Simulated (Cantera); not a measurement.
Predominance diagram of Sr at 1550 K against the partial pressures of O₂ and F₂ (log10, bar). Source: NASA polynomial tables (part measured, part estimated), evaluated in Cantera. Candidates: Sr(l), SrF₂(s), SrO(s). Only these pure phases compete in this equilibrium. Not in the tables: the peroxide, oxide halides.

```
log p(F₂) \ log p(O₂)
        columns: -17, -15.9, -14.9, -13.8, -12.8, -11.7, -10.6, -9.6, -8.5, -7.5, -6.4, -5.4, -4.3, -3.2, -2.2, -1.1, -0.1, 1
      0  A A A A A A A A A A A A A A A A A A
   -2.9  A A A A A A A A A A A A A A A A A A
   -5.8  A A A A A A A A A A A A A A A A A A
   -8.7  A A A A A A A A A A A A A A A A A A
  -11.6  A A A A A A A A A A A A A A A A A A
  -14.4  A A A A A A A A A A A A A A A A A A
  -17.3  A A A A A A A A A A A A A A A A A B
  -20.2  A A A A A A A A A A A A B B B B B B
  -23.1  A A A A A A B B B B B B B B B B B B
    -26  A B B B B B B B B B B B B B B B B B
```

A: SrF₂(s); B: SrO(s).
